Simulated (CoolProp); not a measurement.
A single-stage vapour-compression cycle with the fluid: evaporating at 328.15 K (dew point), condensing at 397.15 K (bubble point), superheat 8 K, subcooling 8 K, compressor efficiency 0.65, no pressure losses. The same conditions are run with several fluids, on thermodynamics alone (safety and materials aside).

Values from CoolProp's reference Helmholtz-energy equation of state of each fluid (n-heptane: Span 2003; n-perfluoropentane: Gao 2022; R113: Marx 1992; n-pentane: Thol 2019; isobutene: Lemmon 2005; diethyl ether: Thol 2014).

```
fluid               cooling COP  pressure ratio  discharge temperature (K)  refrigerating effect (kJ/kg)  volumetric capacity (kJ/m³)
------------------  -----------  --------------  -------------------------  ----------------------------  ---------------------------
n-heptane                  2.28            8.80                      397.1                           208                          175
n-perfluoropentane        0.957            5.41                      397.2                          17.2                          465
R113                       2.29            5.75                      400.0                          87.3                          788
n-pentane                  2.16            5.30                      397.2                           195                          995
isobutene                  1.88            4.09                      409.7                           164                         2650
diethyl ether              2.18            5.48                      399.3                           196                         1110
```

The compression ends wet for: n-heptane; n-perfluoropentane; n-pentane.
